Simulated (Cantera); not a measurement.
Source: NASA polynomial tables (part measured, part estimated), evaluated in Cantera. Values are per mole of reaction as written; species without (g) are pure solids or liquids, kept so even where they would boil at 1 bar.

6 CrN + 8 NO2(g) ⇌ 3 Cr2O3 + 7 N2O(g)

```
T (K)    ΔH° (kJ)   ΔS° (J/K)    ΔG° (kJ)     log10 K
-----  ----------  ----------  ----------  ----------
300       -2403.8      -365.0     -2294.3      399.47
625    (withheld)  (withheld)  (withheld)  (withheld)
725       -2393.1      -342.9     -2144.5      154.50
825       -2390.4      -339.4     -2110.4      133.62
925    (withheld)  (withheld)  (withheld)  (withheld)
1025      -2385.2      -333.7     -2043.2      104.12
1125      -2382.6      -331.3     -2009.9       93.32
1225      -2380.2      -329.2     -1976.9       84.29
1325      -2377.7      -327.3     -1944.0       76.64
1425      -2375.4      -325.6     -1911.4       70.06
1525      -2373.1      -324.0     -1878.9       64.36
```

Q: Complete the blanks.

A: 
- 625, ΔH° (kJ): -2395.8
- 625, ΔS° (J/K): -346.9
- 625, ΔG° (kJ): -2179.0
- 625, log10 K: 182.11
- 925, ΔH° (kJ): -2387.7
- 925, ΔS° (J/K): -336.3
- 925, ΔG° (kJ): -2076.6
- 925, log10 K: 117.27
